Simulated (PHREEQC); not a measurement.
PHREEQC input (ion-association model, wateq4f.dat):

```
SOLUTION 1
  temp 25
  units mol/kgw
  pH 7 charge
  N(5) 0.057
  Cl 0.0198
  Ca 0.0099
  S(6) 0.00027
  Mn(2) 0.00027
END
```

Output (species under 1e-10 mol/kgw left out):

```
Initial solution 1.

-----------------------------Solution composition------------------------------

	Elements           Molality       Moles

	Ca                9.900e-03   9.900e-03
	Cl                1.980e-02   1.980e-02
	Mn(2)             2.700e-04   2.700e-04
	N(5)              5.700e-02   5.700e-02
	S(6)              2.700e-04   2.700e-04

----------------------------Description of solution----------------------------

                                       pH  =   1.326      Charge balance
                                       pe  =   4.000
                        Activity of water  =   0.998
                 Ionic strength (mol/kgw)  =   8.730e-02
                       Mass of water (kg)  =   1.000e+00
                 Total alkalinity (eq/kg)  =  -5.700e-02
                       Temperature (°C)  =  25.00
                  Electrical balance (eq)  =  -8.329e-14
 Percent error, 100*(Cat-|An|)/(Cat+|An|)  =  -0.00
                               Iterations  =   8
                                  Total H  = 1.110694e+02
                                  Total O  = 5.567830e+01

----------------------------Distribution of species----------------------------

                                               Log       Log       Log    mole V
   Species          Molality    Activity  Molality  Activity     Gamma  cm³/mol

   H+              5.683e-02   4.722e-02    -1.245    -1.326    -0.080      0.00
   H2O             5.551e+01   9.976e-01     1.744    -0.001     0.000     18.07
Ca            9.900e-03
   Ca+2            9.870e-03   4.007e-03    -2.006    -2.397    -0.391     (0)
   CaSO4           2.229e-05   2.274e-05    -4.652    -4.643     0.009     (0)
   CaHSO4+         7.973e-06   6.290e-06    -5.098    -5.201    -0.103     (0)
Cl            1.980e-02
   Cl-             1.979e-02   1.532e-02    -1.704    -1.815    -0.111     (0)
   MnCl+           8.530e-06   6.753e-06    -5.069    -5.171    -0.101     (0)
   MnCl2           4.426e-08   4.516e-08    -7.354    -7.345     0.009     (0)
   MnCl3-          2.407e-10   1.906e-10    -9.618    -9.720    -0.101     (0)
Mn(2)         2.700e-04
   Mn+2            2.601e-04   1.082e-04    -3.585    -3.966    -0.381     (0)
   MnCl+           8.530e-06   6.753e-06    -5.069    -5.171    -0.101     (0)
   Mn(NO3)2        8.012e-07   8.175e-07    -6.096    -6.088     0.009     (0)
   MnSO4           5.362e-07   5.471e-07    -6.271    -6.262     0.009     (0)
   MnCl2           4.426e-08   4.516e-08    -7.354    -7.345     0.009     (0)
   MnCl3-          2.407e-10   1.906e-10    -9.618    -9.720    -0.101     (0)
N(5)          5.700e-02
   NO3-            5.700e-02   4.357e-02    -1.244    -1.361    -0.117     (0)
   Mn(NO3)2        8.012e-07   8.175e-07    -6.096    -6.088     0.009     (0)
S(6)          2.700e-04
   HSO4-           1.662e-04   1.306e-04    -3.779    -3.884    -0.105     (0)
   SO4-2           7.299e-05   2.844e-05    -4.137    -4.546    -0.409     (0)
   CaSO4           2.229e-05   2.274e-05    -4.652    -4.643     0.009     (0)
   CaHSO4+         7.973e-06   6.290e-06    -5.098    -5.201    -0.103     (0)
   MnSO4           5.362e-07   5.471e-07    -6.271    -6.262     0.009     (0)

------------------------------Saturation indices-------------------------------

  Phase               SI** log IAP   log K(298 K,   1 atm)

  Birnessite      -34.27      9.34   43.60  MnO2
  Gypsum           -2.36     -6.95   -4.58  CaSO4:2H2O
  H2(g)           -10.65    -13.80   -3.15  H2
  H2O(g)           -1.51     -0.00    1.51  H2O
  Hausmannite     -54.32      6.71   61.03  Mn3O4
  Manganite       -21.33      4.01   25.34  MnOOH
  MnCl2:4H2O      -10.31     -7.60    2.71  MnCl2:4H2O
  MnSO4           -11.18     -8.51    2.67  MnSO4
  Nsutite         -33.23      9.34   42.56  MnO2
  O2(g)           -61.89    -64.78   -2.89  O2
  Portlandite     -22.55      0.25   22.80  Ca(OH)2
  Pyrochroite     -16.52     -1.32   15.20  Mn(OH)2
  Pyrolusite      -32.04      9.34   41.38  MnO2

**For a gas, SI = log10(fugacity). Fugacity = pressure * phi / 1 atm.
  For ideal gases, phi = 1.
```

Precipitation was switched off in this run. Rows of some solids may be left out of the saturation table. The pe isn't typed and stays at its default of 4, so the indices of metals, sulfur and redox gases mean little.
